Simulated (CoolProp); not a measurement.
A single-stage vapour-compression cycle with the fluid: evaporating at 316.15 K (dew point), condensing at 338.15 K (bubble point), superheat 2 K, subcooling 2 K, compressor efficiency 0.85, no pressure losses. The same conditions are run with several fluids, on thermodynamics alone (safety and materials aside).

Computed with CoolProp (reference Helmholtz-energy equation of state of each fluid (R245ca: Zhou 2016; R152A: Outcalt 1996; propylene: Lemmon 2013; R1132(E): Akasaka 2024; neopentane: Lemmon 2006; R1234yf: Lemmon 2022)).

### Question
Rank R245ca, R152A, propylene, R1132(E), neopentane, R1234yf by cooling COP, highest first.

### Answer
R245ca (11.2), neopentane (10.9), R152A (10.6), R1234yf (9.73), propylene (9.59), R1132(E) (8.60)

| fluid | pressure ratio | discharge temperature (K) | refrigerating effect (kJ/kg) | volumetric capacity (kJ/m³) |
|---|---|---|---|---|
| R245ca | 1.98 | 338.1 | 167 | 1730 |
| R152A | 1.71 | 347.2 | 219 | 6640 |
| propylene | 1.58 | 346.4 | 240 | 9050 |
| R1132(E) | 1.62 | 350.2 | 138 | 12500 |
| neopentane | 1.77 | 338.1 | 242 | 2130 |
| R1234yf | 1.67 | 340.8 | 101 | 6220 |

The compression ends wet for: R245ca; neopentane.
